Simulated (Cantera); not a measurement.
Input: 1 mol CH₃SiH₃, 0.58 mol C₂H₄, a varied amount of H₂, equilibrated at 75.0 Torr.

Cantera equilibrium calculation (NASA polynomials, part measured and part estimated; ideal gas, pure solids and liquids). Candidate condensed phases: C, C₆H₆, C₇H₈, C₈H₁₈, Si, SiC; 87 gas species. The feed counts by its element totals alone. Equilibrium is a limit: real reactors are often held back by kinetics, nucleation or transport.

What condenses at these points (T in K, n(H₂) in mol): (1423, 270); (1723, 8.1); (2123, 4.5); (2323, 490); (2323, 270); (2123, 490)?


```csv
T (K),n(H₂) in mol,condensed phases,Si condensed (%)
1423,270,C + SiC,100.0
1723,8.1,C + SiC,100.0
2123,4.5,C + SiC,99.8
2323,490,gas only,0.0
2323,270,SiC,15.9
2123,490,SiC,88.4
```
